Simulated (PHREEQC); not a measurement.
Part of a PHREEQC output (ion-association model, phreeqc.dat) (species under 1e-09 mol/kgw left out):

```
Initial solution 1.

-----------------------------Solution composition------------------------------

	Elements           Molality       Moles

	C(4)              2.700e-04   2.700e-04
	Cl                2.854e-03   2.854e-03
	Mg                1.400e-03   1.400e-03
	Na                3.240e-04   3.240e-04

----------------------------Description of solution----------------------------

                                       pH  =   8.059      Charge balance
                                       pe  =   4.000
    Specific Conductance (µS/cm,  25°C)  = 367
                        Density (g/cm³)  =   0.99717
                               Volume (L)  =   1.00299
                        Activity of water  =   1.000
                 Ionic strength (mol/kgw)  =   4.514e-03
                       Mass of water (kg)  =   1.000e+00
                 Total alkalinity (eq/kg)  =   2.700e-04
                       Total CO2 (mol/kg)  =   2.700e-04
                       Temperature (°C)  =  25.00
                  Electrical balance (eq)  =   7.200e-16
 Percent error, 100*(Cat-|An|)/(Cat+|An|)  =   0.00
                               Iterations  =   8
                                  Total H  = 1.110127e+02
                                  Total O  = 5.550702e+01

----------------------------Distribution of species----------------------------

                                               Log       Log       Log    mole V
   Species          Molality    Activity  Molality  Activity     Gamma  cm³/mol

   OH-             1.247e-06   1.159e-06    -5.904    -5.936    -0.032     -4.07
   H+              9.330e-09   8.736e-09    -8.030    -8.059    -0.029      0.00
   H2O             5.551e+01   9.999e-01     1.744    -0.000     0.000     18.07
C(4)          2.700e-04
   HCO3-           2.590e-04   2.414e-04    -3.587    -3.617    -0.031     24.73
   CO2             4.736e-06   4.741e-06    -5.325    -5.324     0.000     34.43
   MgHCO3+         3.203e-06   2.979e-06    -5.494    -5.526    -0.031      5.51
   CO3-2           1.718e-06   1.296e-06    -5.765    -5.887    -0.122     -5.14
   MgCO3           1.303e-06   1.304e-06    -5.885    -5.885     0.000    -17.09
   NaHCO3          4.089e-08   4.093e-08    -7.388    -7.388     0.000      1.80
   NaCO3-          7.823e-09   7.277e-09    -8.107    -8.138    -0.031     -0.98
Cl            2.854e-03
   Cl-             2.854e-03   2.653e-03    -2.545    -2.576    -0.032     18.11
Mg            1.400e-03
   Mg+2            1.395e-03   1.055e-03    -2.855    -2.977    -0.121    -21.71
   MgHCO3+         3.203e-06   2.979e-06    -5.494    -5.526    -0.031      5.51
   MgCO3           1.303e-06   1.304e-06    -5.885    -5.885     0.000    -17.09
   MgOH+           4.698e-07   4.385e-07    -6.328    -6.358    -0.030     (0)
Na            3.240e-04
   Na+             3.240e-04   3.016e-04    -3.490    -3.521    -0.031     -1.43
   NaHCO3          4.089e-08   4.093e-08    -7.388    -7.388     0.000      1.80
   NaCO3-          7.823e-09   7.277e-09    -8.107    -8.138    -0.031     -0.98

------------------------------Saturation indices-------------------------------

  Phase               SI** log IAP   log K(298 K,   1 atm)

  CO2(g)           -3.86     -5.32   -1.47  CO2
  H2(g)           -24.17    -27.27   -3.10  H2
  H2O(g)           -1.50     -0.00    1.50  H2O
  Halite           -7.67     -6.10    1.57  NaCl
  O2(g)           -34.95    -37.85   -2.89  O2

**For a gas, SI = log10(fugacity). Fugacity = pressure * phi / 1 atm.
  For ideal gases, phi = 1.
```

Q: What share of the C does its main species hold, and what mean charge does dissolved C carry?

A: HCO3- holds 96 % of the C; over all its species the charge per C is -0.96.

Precipitation was switched off in this run. Species that the database lacks are ignored. Rows of some solids may be left out of the saturation table. The pe isn't typed and stays at its default of 4, so the indices of metals, sulfur and redox gases mean little.
